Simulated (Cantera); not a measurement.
An isothermal, constant-pressure homogeneous reactor starts with 72.9 % CH₄, 27.0 % CO₂, 0.182 % N₂, at 1498 K and 880000 Pa.

Computed with Cantera and GRI-Mech 3.0 (53 species, 325 reactions). GRI-Mech 3.0 stops at C3 and has no aromatics, soot or wall deposition, so with more carbon than oxygen in the feed, carbon stays in small species such as C2H2 where larger ones or solid carbon would form.

One state of this run: x CH₄ = 0.649; x CO₂ = 0.258; x CH₂CO = 1.74e-7; x C₂H₆ = 0.00199; x H₂O = 0.00190. x: mole fraction; the columns are a selection and need not sum to one.

Question: Which value of t (s) does it belong to?
A) 0.0140
B) 0.00358
C) 0.000235
D) 0.837

Answer: A, 0.0140
